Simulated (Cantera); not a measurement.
Source: NASA polynomial tables (part measured, part estimated), evaluated in Cantera. Values are per mole of reaction as written; species without (g) are pure solids or liquids, kept so even where they would boil at 1 bar. VN, VO: taken at fixed stoichiometry.

Question: Between 1248 and 1698 K, where is each reaction favourable under standard conditions?
- N(g) + VO2(g) = NO2(g) + V
- VO = V + O(g)
- 4 VN + 7 O2(g) = 2 V2O3 + 4 NO2(g)

Answer: 
- N(g) + VO2(g) = NO2(g) + V: ΔG° is -20 kJ at 1248 K and 46 kJ at 1698 K; it changes sign between 1348 and 1398 K. ΔH° is -197 kJ and ΔS° -143 J/K at 1698 K.
- VO = V + O(g): ΔG° is 496 kJ at 1248 K and 432 kJ at 1698 K; it stays positive (K < 1). ΔH° is 669 kJ and ΔS° 140 J/K at 1698 K.
- 4 VN + 7 O2(g) = 2 V2O3 + 4 NO2(g): ΔG° is -912 kJ at 1248 K and -736 kJ at 1698 K; it stays negative (K > 1). ΔH° is -1392 kJ and ΔS° -387 J/K at 1698 K.
